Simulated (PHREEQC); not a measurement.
Part of a PHREEQC output (ion-association model, phreeqc.dat) (species under 1e-09 mol/kgw left out):

```
Initial solution 1.

-----------------------------Solution composition------------------------------

	Elements           Molality       Moles

	C(4)              3.304e-04   3.304e-04  Equilibrium with CO2(g)
	Cl                5.700e-05   5.700e-05
	K                 5.700e-05   5.700e-05
	Na                6.812e-02   6.812e-02
	P                 5.800e-05   5.800e-05
	S(6)              6.800e-02   6.800e-02

----------------------------Description of solution----------------------------

                                       pH  =   1.570      Charge balance
                                       pe  =   4.000
    Specific Conductance (µS/cm,  25°C)  = 16811
                        Density (g/cm³)  =   1.00332
                               Volume (L)  =   1.00485
                        Activity of water  =   0.997
                 Ionic strength (mol/kgw)  =   1.277e-01
                       Mass of water (kg)  =   1.000e+00
                 Total alkalinity (eq/kg)  =  -6.794e-02
                       Total CO2 (mol/kg)  =   3.304e-04
                       Temperature (°C)  =  25.00
                  Electrical balance (eq)  =  -1.166e-15
 Percent error, 100*(Cat-|An|)/(Cat+|An|)  =  -0.00
                               Iterations  =  15
                                  Total H  = 1.110805e+02
                                  Total O  = 5.577911e+01

----------------------------Distribution of species----------------------------

                                               Log       Log       Log    mole V
   Species          Molality    Activity  Molality  Activity     Gamma  cm³/mol

   H+              3.302e-02   2.693e-02    -1.481    -1.570    -0.089      0.00
   H2O             5.551e+01   9.972e-01     1.744    -0.001     0.000     18.07
C(4)          3.304e-04
   CO2             3.304e-04   3.403e-04    -3.481    -3.468     0.013     34.43
   HCO3-           7.246e-09   5.604e-09    -8.140    -8.251    -0.112     25.28
   (CO2)2          2.064e-09   2.125e-09    -8.685    -8.673     0.013     68.87
Cl            5.700e-05
   Cl-             5.700e-05   4.268e-05    -4.244    -4.370    -0.126     18.38
K             5.700e-05
   K+              5.330e-05   3.977e-05    -4.273    -4.400    -0.127      9.27
   KSO4-           3.695e-06   2.858e-06    -5.432    -5.544    -0.112     34.41
Na            6.812e-02
   Na+             6.480e-02   4.998e-02    -1.188    -1.301    -0.113     -1.04
   NaSO4-          3.313e-03   2.563e-03    -2.480    -2.591    -0.112     16.70
P             5.800e-05
   H3PO4           4.342e-05   4.471e-05    -4.362    -4.350     0.013     47.41
   H2PO4-          1.458e-05   1.128e-05    -4.836    -4.948    -0.112     33.66
S(6)          6.800e-02
   HSO4-           3.488e-02   2.678e-02    -1.457    -1.572    -0.115     40.57
   SO4-2           2.981e-02   1.023e-02    -1.526    -1.990    -0.464     15.74
   NaSO4-          3.313e-03   2.563e-03    -2.480    -2.591    -0.112     16.70
   KSO4-           3.695e-06   2.858e-06    -5.432    -5.544    -0.112     34.41

------------------------------Saturation indices-------------------------------

  Phase               SI** log IAP   log K(298 K,   1 atm)

  CO2(g)           -2.00     -3.47   -1.47  CO2	 Pressure   0.0 atm, phi 1.000
  H2(g)           -11.19    -14.29   -3.10  H2
  H2O(g)           -1.50     -0.00    1.50  H2O
  Halite           -7.24     -5.67    1.57  NaCl
  O2(g)           -60.91    -63.80   -2.89  O2
  Sylvite          -9.67     -8.77    0.90  KCl

**For a gas, SI = log10(fugacity). Fugacity = pressure * phi / 1 atm.
  For ideal gases, phi = 1.
```

**Question.** What share of the S does its main species hold, and what mean charge does dissolved S carry?

**Answer.** HSO4- holds 51 % of the S; over all its species the charge per S is -1.44.

Precipitation was switched off in this run. Rows of some solids may be left out of the saturation table. The pe isn't typed and stays at its default of 4, so the indices of metals, sulfur and redox gases mean little.
